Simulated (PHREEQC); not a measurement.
A made-up water analysis in mg/kgw, 25 °C, pH 7.71, pe 8.9:

| constituent | mg/kgw |
|---|---|
| Na | 18.3 |
| K | 0.164 |
| Ca | 10.3 |
| Mg | 8.42 |
| Cl | 6.65 |
| S(6) as SO4 | 31.7 |
| Alkalinity as HCO3 | 72.6 |
| O(0) (dissolved oxygen) | 0.0674 |
| Ba | 2.75 |
| B | 0.00939 |
| Br | 0.136 |

Valence states are taken as typed.

Model: ion-association model, phreeqc.dat, run in PHREEQC.

This is a speciation only: nothing precipitates in the calculation.

Task: Estimate the specific conductance.

Result: specific conductance 208 µS/cm.

Task: In which forms is S present?

Result: SO4-2 92 %, MgSO4 4.5 %, CaSO4 2.5 %, BaSO4 0.5 % of the S.

The solution is supersaturated, for example in Barite, so a real one may precipitate; this is no full list. Complexes and solids missing from the database can't appear.
